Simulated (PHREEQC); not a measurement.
0.14 g of hydrous ferric oxide (600 m²/g; 0.2 weak and 0.005 strong sites per Fe, Dzombak-Morel constants, diffuse double layer) in 1 kg of water with 0.3 mol/kgw of an inert sodium salt and 0.29 mmol/kgw CdCl2, at 25 °C; the pH is set by adding NaOH or the inert anion's acid. O2 is buffered at 0.21 atm. The system is closed to CO2. No solid was allowed to form.

Equilibrium calculation in PHREEQC: ion-association model, wateq4f.dat.

Question: Predict Cd sorbed (%) at pH = 4, 8, 8.5.

Answer: 
| pH | Cd sorbed (%) |
|---|---|
| 4 | 0.0 |
| 8 | 43.6 |
| 8.5 | 54.8 |

The oxide is taken as insoluble; below pH 4 it would dissolve.
